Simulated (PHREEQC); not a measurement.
Reverse-osmosis permeate: speciation

Synthetic water in mg/L, 20 °C, pH 6.23, pe -0.4:

```csv
constituent,mg/L
Na,1.5
K,0.00201
Ca,0.334
Mg,0.257
Cl,2.86
S(6) as SO4,0.784
Alkalinity as HCO3,0.45
Sr,0.0261
```

Valence states are taken as typed.

All values are PHREEQC results (ion-association model, wateq4f.dat), not measurements.

Each row changes one thing in this solution. This is a speciation only: nothing precipitates in the calculation.

```
case                                             CO2 (mol/kgw)  HCO3- (mol/kgw)  MgSO4 (mol/kgw)  CaSO4 (mol/kgw)  NaSO4- (mol/kgw)  MgHCO3+ (mol/kgw)  SI of Celestite (SrSO4)  SI of Gypsum (CaSO4:2H2O)
-----------------------------------------------  -------------  ---------------  ---------------  ---------------  ----------------  -----------------  -----------------------  -------------------------
as made                                                1.11e-5          7.96e-6          1.59e-8          1.16e-8           2.44e-9           9.14e-10                    -5.04                      -5.63
K from 0.00201 to 0.00603 mg/L                         1.11e-5          7.96e-6          1.59e-8          1.16e-8           2.44e-9           9.14e-10                    -5.04                      -5.63
all concentrations times 4 at the same typed pH              ?                ?          2.28e-7          1.66e-7                 ?                  ?                    -3.89                      -4.48
pH from 6.23 to 5.73 at the same alkalinity                  ?          9.26e-6          1.59e-8          1.16e-8           2.44e-9            1.06e-9                    -5.04                      -5.63
```

Question: Fill in the missing entries.

Answer: 
- all concentrations times 4 at the same typed pH, CO2 (mol/kgw): 4.16e-5
- all concentrations times 4 at the same typed pH, HCO3- (mol/kgw): 3.01e-5
- all concentrations times 4 at the same typed pH, NaSO4- (mol/kgw): 3.68e-8
- all concentrations times 4 at the same typed pH, MgHCO3+ (mol/kgw): 1.31e-8
- pH from 6.23 to 5.73 at the same alkalinity, CO2 (mol/kgw): 4.10e-5

Species that the database lacks are ignored.
